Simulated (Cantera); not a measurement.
Input: 1 mol CHF₃, 16 mol H₂, at 1250 °C and 64000 Pa.

These are equilibrium values from Cantera (NASA tables, ideal gas, pure condensed phases), not measurements of a reactor. Candidate condensed phases: C, C₆H₆, C₇H₈, C₈H₁₈; 95 gas species. The numbers say what is thermodynamically allowed, not how fast it happens.

Base state: H₂ 0.832, HF 0.167, CH₄ 0.00102, H 2.64e-5 (mole fractions); condensed: C(graphite).

Problem. What changes in the equilibrium state with this change: temperature from 1250 °C to 850 °C?

Solution. 
```json
[
 {"species": "H₂", "before": "0.832", "after": "0.819"},
 {"species": "HF", "before": "0.167", "after": "0.169"},
 {"species": "CH₄", "before": "0.00102", "after": "0.0126"},
 {"species": "H", "before": "2.64e-5", "after": "4.83e-8"},
 {"species": "C(graphite), mol", "before": "0.981", "after": "0.776"}
]
```

Problem. What changes in the equilibrium state with this change: H₂ from 16 to 2.4 mol?

Solution. 
```
species            before     after
----------------  -------  --------
HF                  0.167     0.682
H₂                  0.832     0.318
CH₄               0.00102  0.000149
H                 2.64e-5   1.63e-5
C(graphite), mol    0.981     0.999
```
